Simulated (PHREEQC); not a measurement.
## Geothermal or formation water: an equilibrium model

Synthetic water in mg/kgw, 55 °C, pH 6.43: Na 4610; K 1.71; Ca 345; Mg 821; Cl 9290; S(6) as SO4 1030; Alkalinity as HCO3 126.

Valence states are taken as typed.

Computed with PHREEQC (Pitzer model, pitzer.dat).

Question: Give the saturation index SI = log(IAP/K) of Mirabilite (Na2SO4:10H2O), Epsomite (MgSO4:7H2O), Kieserite (MgSO4:H2O), Glauberite (Na2Ca(SO4)2), Hexahydrite (MgSO4:6H2O), Halite (NaCl), before anything precipitates. Which could form?

Answer: Mirabilite -4.35; Epsomite -3.29; Kieserite -4.06; Glauberite -4.37; Hexahydrite -3.30; Halite -3.21. All of them are undersaturated. (pH 6.43.)

Away from 25 °C the constants follow the database's enthalpies or fits; those with neither stay at their 25 °C values.
